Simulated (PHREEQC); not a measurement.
Solution (93 °C): 0.23 mol/kgw SrCl2, 9.2e-05 mol/kgw CO2 and 0.035 mol/kgw MgSO4. Closed to the air; pH follows from the charge balance.

All values are PHREEQC results (ion-association model, phreeqc.dat), not measurements.

No solid was allowed to form.

### Question
What pH, activity of water does the model give?

### Answer
pH 4.92; activity of water 0.988.

### Question
In which forms is Sr present?

### Answer
Sr+2 92 %, SrSO4 7.8 % of the Sr.

The solution is supersaturated, for example in Celestite, so a real one may precipitate; this is no full list. Ionic strength above about 0.7 mol/kgw puts this run outside the model's range. At this temperature some constants are extrapolated from 25 °C, and those without enthalpy data are left unchanged.
